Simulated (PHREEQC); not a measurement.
Part of a PHREEQC output (ion-association model, phreeqc.dat) (species under 1e-09 mol/kgw left out):

```
Initial solution 1.

-----------------------------Solution composition------------------------------

	Elements           Molality       Moles

	Cu(2)             8.400e-03   8.400e-03
	N(5)              1.680e-02   1.680e-02

----------------------------Description of solution----------------------------

                                       pH  =   4.126      Charge balance
                                       pe  =   4.000
    Specific Conductance (µS/cm,  85°C)  = 4848
                        Density (g/cm³)  =   0.96984
                               Volume (L)  =   1.03272
                        Activity of water  =   1.000
                 Ionic strength (mol/kgw)  =   2.516e-02
                       Mass of water (kg)  =   1.000e+00
                 Total alkalinity (eq/kg)  =  -9.172e-18
                       Temperature (°C)  =  85.00
                  Electrical balance (eq)  =   1.354e-16
 Percent error, 100*(Cat-|An|)/(Cat+|An|)  =   0.00
                               Iterations  =   7
                                  Total H  = 1.110126e+02
                                  Total O  = 5.555670e+01

----------------------------Distribution of species----------------------------

                                               Log       Log       Log    mole V
   Species          Molality    Activity  Molality  Activity     Gamma  cm³/mol

   H+              8.623e-05   7.479e-05    -4.064    -4.126    -0.062      0.00
   OH-             5.112e-09   4.280e-09    -8.291    -8.369    -0.077     -4.68
   H2O             5.551e+01   9.996e-01     1.744    -0.000     0.000     18.60
Cu(2)         8.400e-03
   Cu+2            8.314e-03   4.391e-03    -2.080    -2.357    -0.277    -28.01
   Cu2(OH)2+2      4.274e-05   2.147e-05    -4.369    -4.668    -0.299     (0)
   CuOH+           6.982e-07   5.868e-07    -6.156    -6.231    -0.075     (0)
   Cu(OH)2         1.629e-08   1.639e-08    -7.788    -7.786     0.003     (0)
N(5)          1.680e-02
   NO3-            1.680e-02   1.401e-02    -1.775    -1.854    -0.079     32.39

------------------------------Saturation indices-------------------------------

  Phase               SI** log IAP   log K(358 K,   1 atm)

  H2(g)           -16.50    -19.62   -3.12  H2
  H2O(g)           -0.25     -0.00    0.25  H2O
  O2(g)           -33.91    -37.02   -3.11  O2

**For a gas, SI = log10(fugacity). Fugacity = pressure * phi / 1 atm.
  For ideal gases, phi = 1.
```

### Question
What share of the Cu does its main species hold, and what mean charge does dissolved Cu carry?

### Answer
Cu+2 holds 99 % of the Cu; over all its species the charge per Cu is 1.99.

Precipitation was switched off in this run. Species that the database lacks are ignored. Away from 25 °C the constants follow the database's enthalpies or fits; those with neither stay at their 25 °C values. Rows of some solids may be left out of the saturation table. The pe isn't typed and stays at its default of 4, so the indices of metals, sulfur and redox gases mean little. Solids whose constants lack an enthalpy keep their 25 °C log K in the table.
